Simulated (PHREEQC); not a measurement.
Solution A (0.015 mol/kgw H3PO4 and 0.086 mol/kgw NaOH) is mixed with solution B (0.003 mol/kgw KH2PO4, 0.039 mol/kgw NaOH and 0.00037 mol/kgw H4SiO4) at 25 °C; shares are by mass of water, 1 kg in all. Oxygen is held at 0.21 atm. No CO2 enters from the air. Nothing may precipitate in this run.

Computed with PHREEQC (ion-association model, phreeqc.dat).

```tsv
share of solution B	pH	PO4-3 (mol/kgw)	H3SiO4- (mol/kgw)	H2SiO4-2 (mol/kgw)
0	12.50	0.0129	0	0
0.1	12.49	0.0118	2.57e-5	1.13e-5
0.2	12.49	0.0107	5.18e-5	2.21e-5
0.3	?	0.00958	7.85e-5	3.24e-5
0.4	12.47	0.00849	0.000106	4.22e-5
0.5	12.47	0.00742	0.000133	5.15e-5
0.6	?	0.00636	0.000162	6.01e-5
0.7	?	0.00532	0.000190	6.82e-5
0.8	12.44	0.00429	0.000220	7.56e-5
0.9	12.44	0.00329	0.000250	8.23e-5
1	12.43	0.00231	0.000281	8.83e-5
```

Complete the blanks.


- 0.3, pH: 12.48
- 0.6, pH: 12.46
- 0.7, pH: 12.45
